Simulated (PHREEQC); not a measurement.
Part of a PHREEQC output (ion-association model, phreeqc.dat) (species under 1e-09 mol/kgw left out):

```
Initial solution 1.

-----------------------------Solution composition------------------------------

	Elements           Molality       Moles

	Cl                2.000e-02   2.000e-02
	Mn(2)             1.000e-02   1.000e-02

----------------------------Description of solution----------------------------

                                       pH  =   6.503      Charge balance
                                       pe  =   4.000
    Specific Conductance (µS/cm,  20°C)  = 1892
                        Density (g/cm³)  =   0.99929
                               Volume (L)  =   1.00197
                        Activity of water  =   0.999
                 Ionic strength (mol/kgw)  =   2.916e-02
                       Mass of water (kg)  =   1.000e+00
                 Total alkalinity (eq/kg)  =   1.291e-18
                       Temperature (°C)  =  20.00
                  Electrical balance (eq)  =  -4.673e-17
 Percent error, 100*(Cat-|An|)/(Cat+|An|)  =  -0.00
                               Iterations  =   4
                                  Total H  = 1.110124e+02
                                  Total O  = 5.550622e+01

----------------------------Distribution of species----------------------------

                                               Log       Log       Log    mole V
   Species          Molality    Activity  Molality  Activity     Gamma  cm³/mol

   H+              3.588e-07   3.143e-07    -6.445    -6.503    -0.057      0.00
   OH-             2.570e-08   2.177e-08    -7.590    -7.662    -0.072     -4.17
   H2O             5.551e+01   9.995e-01     1.744    -0.000     0.000     18.05
Cl            2.000e-02
   Cl-             1.958e-02   1.661e-02    -1.708    -1.780    -0.071     18.03
   MnCl+           4.175e-04   3.574e-04    -3.379    -3.447    -0.067     -4.35
   MnCl2           2.575e-06   2.592e-06    -5.589    -5.586     0.003     92.48
   MnCl3-          1.386e-08   1.186e-08    -7.858    -7.926    -0.067     43.73
Mn(2)         1.000e-02
   Mn+2            9.580e-03   5.281e-03    -2.019    -2.277    -0.259    -19.24
   MnCl+           4.175e-04   3.574e-04    -3.379    -3.447    -0.067     -4.35
   MnCl2           2.575e-06   2.592e-06    -5.589    -5.586     0.003     92.48
   MnOH+           3.331e-07   2.852e-07    -6.477    -6.545    -0.067     (0)
   MnCl3-          1.386e-08   1.186e-08    -7.858    -7.926    -0.067     43.73

------------------------------Saturation indices-------------------------------

  Phase               SI** log IAP   log K(293 K,   1 atm)

  H2(g)           -21.05    -24.13   -3.09  H2
  H2O(g)           -1.63     -0.00    1.63  H2O
  Hausmannite      -9.10     53.19   62.29  Mn3O4
  Manganite        -4.11     21.23   25.34  MnOOH
  O2(g)           -42.90    -45.76   -2.85  O2
  Pyrochroite      -4.47     10.73   15.20  Mn(OH)2
  Pyrolusite      -10.46     31.73   42.19  MnO2:H2O

**For a gas, SI = log10(fugacity). Fugacity = pressure * phi / 1 atm.
  For ideal gases, phi = 1.
```

Question: What share of the Mn does its main species hold, and what mean charge does dissolved Mn carry?

Answer: Mn+2 holds 96 % of the Mn; over all its species the charge per Mn is 1.96.

Precipitation was switched off in this run. Rows of some solids may be left out of the saturation table. The pe isn't typed and stays at its default of 4, so the indices of metals, sulfur and redox gases mean little.
